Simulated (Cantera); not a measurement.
What does this Cantera script print?

```python
import numpy as np
import cantera as ct

gas = ct.Solution("gri30.yaml")
gas.TPX = 625, 101325, {'C2H6': 1, 'O2': 2.06, 'N2': 7.74}
inlet = ct.Reservoir(gas, clone=True)
gas.equilibrate("HP")  # start burning
reactor = ct.IdealGasConstPressureReactor(gas, energy="on", clone=False)
exhaust = ct.Reservoir(gas, clone=True)
tau = [0.45, 0.19, 0.081, 0.035, 0.015, 0.0063, 0.0027, 0.0011, 0.00049, 0.00021, 8.8e-05][0]
for a, b in ((inlet, reactor), (reactor, exhaust)):
    ct.MassFlowController(a, b, mdot=lambda t: reactor.mass / tau)
net = ct.ReactorNet([reactor])
show = ['C2H6', 'O2', 'H2O', 'OH', 'HCO']

rows = []
print(f"{'tau/s':>10s}{'T/K':>9s}" + "".join(f"{s:>11s}" for s in show))
for tau in [0.45, 0.19, 0.081, 0.035, 0.015, 0.0063, 0.0027, 0.0011, 0.00049, 0.00021, 8.8e-05]:
    net.initial_time = 0.0
    net.advance(30 * tau)
    before = gas.X
    net.advance(40 * tau)
    drift = np.max(np.abs(gas.X - before) / (gas.X + 1e-9))
    rows.append([gas.T, *gas[show].X, drift])
    print(f"{tau:10.3e}{gas.T:9.1f}" + "".join(f"{x:11.3e}" for x in gas[show].X))
```

Output:

```
     tau/s      T/K       C2H6         O2        H2O         OH        HCO
 4.500e-01   2055.3  2.734e-07  2.308e-05  1.328e-01  1.560e-04  5.652e-08
 1.900e-01   2054.9  6.317e-07  4.907e-05  1.331e-01  1.728e-04  7.898e-08
 8.100e-02   2054.4  1.435e-06  1.020e-04  1.336e-01  1.960e-04  1.241e-07
 3.500e-02   2053.5  3.166e-06  2.037e-04  1.345e-01  2.303e-04  2.156e-07
 1.500e-02   2051.1  6.890e-06  3.963e-04  1.356e-01  2.815e-04  4.070e-07
 6.300e-03   2046.2  1.506e-05  7.669e-04  1.370e-01  3.535e-04  8.184e-07
 2.700e-03   2037.2  3.255e-05  1.465e-03  1.385e-01  4.397e-04  1.655e-06
 1.100e-03   2018.9  7.697e-05  3.007e-03  1.402e-01  5.355e-04  3.523e-06
 4.900e-04   1983.7  1.859e-04  6.192e-03  1.411e-01  5.937e-04  7.005e-06
 2.100e-04   1834.6  9.820e-04  2.128e-02  1.353e-01  4.048e-04  1.423e-05
 8.800e-05    625.0  9.259e-02  1.907e-01  5.290e-15  1.424e-26  1.232e-29
```

Cantera simulation using GRI-Mech 3.0 (53 species, 325 reactions); the numbers are that mechanism's predictions, not measurements.
